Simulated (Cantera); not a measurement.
A perfectly stirred reactor is fed with 0.436 % C₂H₆, 0.515 % O₂, 99.0 % N₂, equivalence ratio 3.0, at 5.00 bar; it is held at 923 K, and followed from long to short residence time.

Detailed kinetics in Cantera: GRI-Mech 3.0 (53 species, 325 reactions).

x: mole fraction; the columns are a selection and need not sum to one.

```json
[
 {"τ (s)": "2.2", "x C₂H₆": "0.000772", "x O₂": "0.000326", "x NO": "<1e-12", "x N₂O": "2.18e-9", "x H₂": "0.00190", "x NO₂": "<1e-12", "x CH₄": "0.000210"},
 {"τ (s)": "1.1", "x C₂H₆": "0.000876", "x O₂": "0.000505", "x NO": "<1e-12", "x N₂O": "1.89e-9", "x H₂": "0.00152", "x NO₂": "<1e-12", "x CH₄": "0.000126"},
 {"τ (s)": "0.51", "x C₂H₆": "0.00103", "x O₂": "0.000890", "x NO": "<1e-12", "x N₂O": "1.56e-9", "x H₂": "0.00105", "x NO₂": "<1e-12", "x CH₄": "6.21e-5"},
 {"τ (s)": "0.24", "x C₂H₆": "[?]", "x O₂": "[?]", "x NO": "<1e-12", "x N₂O": "[?]", "x H₂": "[?]", "x NO₂": "<1e-12", "x CH₄": "[?]"},
 {"τ (s)": "0.12", "x C₂H₆": "0.00436", "x O₂": "0.00515", "x NO": "<1e-12", "x N₂O": "<1e-12", "x H₂": "8.16e-9", "x NO₂": "<1e-12", "x CH₄": "2.91e-8"},
 {"τ (s)": "0.056", "x C₂H₆": "0.00436", "x O₂": "0.00515", "x NO": "<1e-12", "x N₂O": "<1e-12", "x H₂": "2.26e-9", "x NO₂": "<1e-12", "x CH₄": "1.40e-8"},
 {"τ (s)": "0.027", "x C₂H₆": "0.00436", "x O₂": "0.00515", "x NO": "<1e-12", "x N₂O": "<1e-12", "x H₂": "7.64e-10", "x NO₂": "<1e-12", "x CH₄": "[?]"},
 {"τ (s)": "0.013", "x C₂H₆": "0.00436", "x O₂": "0.00515", "x NO": "<1e-12", "x N₂O": "<1e-12", "x H₂": "2.87e-10", "x NO₂": "<1e-12", "x CH₄": "3.15e-9"},
 {"τ (s)": "0.0061", "x C₂H₆": "0.00436", "x O₂": "0.00515", "x NO": "<1e-12", "x N₂O": "<1e-12", "x H₂": "1.10e-10", "x NO₂": "<1e-12", "x CH₄": "1.36e-9"}
]
```

### Question
What belongs in the gaps?

### Answer

- 0.24, x C₂H₆: 0.00143
- 0.24, x O₂: 0.00200
- 0.24, x N₂O: 1.07e-9
- 0.24, x H₂: 0.000506
- 0.24, x CH₄: 1.96e-5
- 0.027, x CH₄: 6.76e-9
